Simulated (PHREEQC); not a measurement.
Predominance of Mn at 25 °C: total Mn 5e-06 mol/kgw, in an inert sodium salt; pH is set by adding NaOH or an inert acid, and the ionic strength runs from 0.10 to 0.49 mol/kgw over the map. No CO2 enters from the air. The second axis is log10 of total C(4) in mol/kgw; Mn is present as Mn(2), closed to oxygen. Solids allowed: Rhodochrosite, Pyrochroite. Others were left out.  Each point names the form that holds most of the Mn.

Computed with PHREEQC (ion-association model, wateq4f.dat).

```
log total C(4) | pH from 2 to 12 in steps of 0.62
    -1 | 1  1  1  1  1  1  1  4  4  2  2  2  2  2  2  2  2
 -1.42 | 1  1  1  1  1  1  1  1  1  2  2  2  2  2  2  2  2
 -1.83 | 1  1  1  1  1  1  1  1  1  2  2  2  2  2  2  2  3
 -2.25 | 1  1  1  1  1  1  1  1  1  1  2  2  2  2  2  2  3
 -2.67 | 1  1  1  1  1  1  1  1  1  1  2  2  2  2  2  2  3
 -3.08 | 1  1  1  1  1  1  1  1  1  1  1  2  2  2  2  3  3
  -3.5 | 1  1  1  1  1  1  1  1  1  1  1  1  2  2  2  3  3
 -3.92 | 1  1  1  1  1  1  1  1  1  1  1  1  2  2  2  3  3
 -4.33 | 1  1  1  1  1  1  1  1  1  1  1  1  1  1  3  3  3
 -4.75 | 1  1  1  1  1  1  1  1  1  1  1  1  1  1  3  3  3
 -5.17 | 1  1  1  1  1  1  1  1  1  1  1  1  1  1  3  3  3
 -5.58 | 1  1  1  1  1  1  1  1  1  1  1  1  1  1  3  3  3
    -6 | 1  1  1  1  1  1  1  1  1  1  1  1  1  1  3  3  3
```

Key: 1 = Mn+2, 2 = Rhodochrosite (solid), 3 = Pyrochroite (solid), 4 = MnHCO3+.

Phases and species missing from the database can't appear, and slow reactions may keep a real system off this map.
